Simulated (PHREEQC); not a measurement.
Part of a PHREEQC output (ion-association model, wateq4f.dat) (species under 1e-09 mol/kgw left out):

```
Initial solution 1.

-----------------------------Solution composition------------------------------

	Elements           Molality       Moles

	F                 5.040e-02   5.040e-02
	N(-3)             4.700e-03   4.700e-03
	S(6)              7.900e-05   7.900e-05
	Si                5.000e-03   5.000e-03

----------------------------Description of solution----------------------------

                                       pH  =   2.233      Charge balance
                                       pe  =   4.000
                        Activity of water  =   0.999
                 Ionic strength (mol/kgw)  =   1.627e-02
                       Mass of water (kg)  =   1.000e+00
                 Total alkalinity (eq/kg)  =  -4.586e-02
                       Temperature (°C)  =  65.00
                  Electrical balance (eq)  =   1.743e-13
 Percent error, 100*(Cat-|An|)/(Cat+|An|)  =   0.00
                               Iterations  =   8
                                  Total H  = 1.110574e+02
                                  Total O  = 5.550670e+01

----------------------------Distribution of species----------------------------

                                               Log       Log       Log    mole V
   Species          Molality    Activity  Molality  Activity     Gamma  cm³/mol

   H+              6.580e-03   5.853e-03    -2.182    -2.233    -0.051      0.00
   H2O             5.551e+01   9.994e-01     1.744    -0.000     0.000     18.37
F             5.040e-02
   HF              1.891e-02   1.898e-02    -1.723    -1.722     0.002     (0)
   SiF6-2          4.958e-03   2.906e-03    -2.305    -2.537    -0.232     (0)
   F-              1.150e-03   9.986e-04    -2.939    -3.001    -0.061     (0)
   H2F2            1.995e-04   2.002e-04    -3.700    -3.698     0.002     (0)
   HF2-            9.591e-05   8.330e-05    -4.018    -4.079    -0.061     (0)
N(-3)         4.700e-03
   NH4+            4.699e-03   4.095e-03    -2.328    -2.388    -0.060     (0)
   NH4SO4-         1.351e-06   1.182e-06    -5.869    -5.927    -0.058     (0)
   NH3             4.750e-09   4.750e-09    -8.323    -8.323     0.000     (0)
S(6)          7.900e-05
   HSO4-           3.936e-05   3.436e-05    -4.405    -4.464    -0.059     (0)
   SO4-2           3.828e-05   2.241e-05    -4.417    -4.650    -0.233     (0)
   NH4SO4-         1.351e-06   1.182e-06    -5.869    -5.927    -0.058     (0)
Si            5.000e-03
   SiF6-2          4.958e-03   2.906e-03    -2.305    -2.537    -0.232     (0)
   H4SiO4          4.213e-05   4.229e-05    -4.375    -4.374     0.002     (0)

------------------------------Saturation indices-------------------------------

  Phase               SI** log IAP   log K(338 K,   1 atm)

  Chalcedony       -1.23     -4.37   -3.14  SiO2
  Cristobalite     -1.26     -4.37   -3.11  SiO2
  H2(g)           -12.47    -15.77   -3.30  H2
  H2O(g)           -0.60     -0.00    0.60  H2O
  NH3(g)           -9.38     -8.32    1.06  NH3
  O2(g)           -46.39    -49.46   -3.08  O2
  Quartz           -0.91     -4.37   -3.46  SiO2
  Silicagel        -1.74     -4.37   -2.63  SiO2
  SiO2(a)          -1.95     -4.37   -2.42  SiO2

**For a gas, SI = log10(fugacity). Fugacity = pressure * phi / 1 atm.
  For ideal gases, phi = 1.
```

Q: What share of the S does its main species hold, and what mean charge does dissolved S carry?

A: HSO4- holds 50 % of the S; over all its species the charge per S is -1.48.

This is a speciation only: nothing precipitates in the calculation. Complexes and solids missing from the database can't appear. At this temperature some constants are extrapolated from 25 °C, and those without enthalpy data are left unchanged. SiF6-2 is the database's only silicon fluoride. Rows of some solids may be left out of the saturation table. The pe isn't typed and stays at its default of 4, so the indices of metals, sulfur and redox gases mean little. Solids whose constants lack an enthalpy keep their 25 °C log K in the table.
